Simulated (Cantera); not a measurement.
Source: NASA polynomial tables (part measured, part estimated), evaluated in Cantera. Values are per mole of reaction as written; species without (g) are pure solids or liquids, kept so even where they would boil at 1 bar.

Problem. Between 350 and 600 K, where is each reaction favourable under standard conditions?
- 6 NiS → 2 Ni3S2 + S2(g)
- 2 S + Ni3S4 → 3 NiS2
- NiS + H2S(g) → H2(g) + NiS2

Solution. 
- 6 NiS → 2 Ni3S2 + S2(g): ΔG° is 161 kJ at 350 K and 118 kJ at 600 K; it stays positive (K < 1). ΔH° is 218 kJ and ΔS° 168 J/K at 600 K.
- 2 S + Ni3S4 → 3 NiS2: ΔG° is -81 kJ at 350 K and -67 kJ at 600 K; it stays negative (K > 1). ΔH° is -107 kJ and ΔS° -66 J/K at 600 K.
- NiS + H2S(g) → H2(g) + NiS2: ΔG° is -3 kJ at 350 K and 9 kJ at 600 K; it changes sign between 400 and 450 K. ΔH° is -18 kJ and ΔS° -45 J/K at 600 K.
